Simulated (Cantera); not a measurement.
# Stirred combustor or abatement burner

A perfectly stirred reactor is fed with C2H6 : O2 : N2 = 0.74 : 3.65 : 13.7 (molar parts), equivalence ratio 0.71, at 14.8 atm; it is adiabatic with a 550 K inlet, and is followed from long to short residence time, starting on the burning branch (τ in s: 0.1, 0.043, 0.018, 0.0076, 0.0032, 0.0013, 0.00056, 0.00023, 9.8e-05, 4.1e-05, 1.7e-05, 7.2e-06, 3e-06).

Model: GRI-Mech 3.0 (53 species, 325 reactions), integrated in Cantera. The pressure lies above the range GRI-Mech 3.0 was tuned for (to about 10 atm).

```tsv
τ (s)	T (K)	x C2H6	x O2	x HCO	x CH2O	x N2O	x O	x CH2
0.10	2084	7.12e-8	0.0566	9.14e-10	5.61e-8	1.04e-6	7.91e-5	3.18e-9
0.043	2085	1.63e-7	0.0569	2.12e-9	1.28e-7	1.07e-6	8.24e-5	7.34e-9
0.018	2085	3.78e-7	0.0571	5.02e-9	2.90e-7	1.13e-6	8.90e-5	1.72e-8
0.0076	2084	8.55e-7	0.0572	1.18e-8	6.26e-7	1.27e-6	0.000103	3.93e-8
0.0032	2080	1.87e-6	0.0574	2.75e-8	1.27e-6	1.54e-6	0.000131	8.73e-8
0.0013	2073	4.03e-6	0.0577	6.68e-8	2.48e-6	2.00e-6	0.000189	1.93e-7
0.00056	2062	8.01e-6	0.0581	1.56e-7	4.55e-6	2.52e-6	0.000284	3.94e-7
0.00023	2043	1.64e-5	0.0591	3.92e-7	8.95e-6	2.91e-6	0.000441	8.28e-7
9.8e-5	2011	3.33e-5	0.0609	9.79e-7	1.85e-5	2.90e-6	0.000647	1.69e-6
4.1e-5	1953	7.69e-5	0.0646	2.56e-6	4.44e-5	2.46e-6	0.000835	3.50e-6
1.7e-5	550	0.0409	0.202	<1e-12	<1e-12	<1e-12	<1e-12	<1e-12
7.2e-6	550	0.0409	0.202	<1e-12	<1e-12	<1e-12	<1e-12	<1e-12
3.0e-6	550	0.0409	0.202	<1e-12	<1e-12	<1e-12	<1e-12	<1e-12
```
x: mole fraction; the columns are a selection and need not sum to one.
